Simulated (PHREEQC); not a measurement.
1.9 mol of Quartz (SiO2) reacts with 1 kg of water at 10 °C by the database's rate law, with 5 m² per mol, salt factor 1. Oxygen is held at 0.21 atm. No CO2 enters from the air. No other solid was allowed to form.

Base run: PHREEQC, ion-association model, phreeqc.dat. Each further column changes one thing. The table gives dissolved Si (mol/kgw).

```tsv
time (s)	base	surface area ten times larger	temperature from 10 to 25 °C
90000	2.54e-9	?	1.74e-8
226000	6.38e-9	6.37e-8	4.36e-8
568000	1.60e-8	1.60e-7	1.10e-7
1430000	4.03e-8	4.02e-7	2.76e-7
3580000	1.01e-7	1.00e-6	6.88e-7
5680000	1.60e-7	1.58e-6	1.09e-6
1.43e7	4.02e-7	3.90e-6	?
3.58e7	1.00e-6	9.30e-6	?
9.00e7	2.48e-6	2.08e-5	?
```

Q: What belongs in the gaps?

A: 
- 90000, surface area ten times larger: 2.54e-8
- 1.43e7, temperature from 10 to 25 °C: 2.72e-6
- 3.58e7, temperature from 10 to 25 °C: 6.68e-6
- 9.00e7, temperature from 10 to 25 °C: 1.60e-5

Away from 25 °C the constants follow the database's enthalpies or fits; those with neither stay at their 25 °C values.
